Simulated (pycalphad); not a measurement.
All values are pycalphad results on the COST 507 light-alloy database (1999) (1 atm), not direct measurements. The data set is of 1999 and partly superseded. Phase fractions are per mole of atoms.

Q: Give the equilibrium state of Mg-2.2Si-2.29Cu (at.%) at 610 K.

A: hcp, fraction 0.865, with <0.01 Si, 0.01 Cu at.%; CUMG2, fraction 0.069, with no Si, 33.3 Cu at.%; MG2SI, fraction 0.066, with 33.3 Si, no Cu at.%.

Q: Give the equilibrium state of Mg-2.2Si-2.29Cu (at.%) at 770 K.

A: hcp, fraction 0.790, with <0.01 Si, 0.04 Cu at.%; liquid, fraction 0.151, with 1.5 Si, 15.0 Cu at.%; MG2SI, fraction 0.059, with 33.3 Si, no Cu at.%.

Database names, with the compositions (at.%) that they take in these runs: MG2SI: Mg 67 Si 33; CUMG2: Mg 67 Cu 33. An entry "none" or "no" means that the model of the phase leaves that element out.
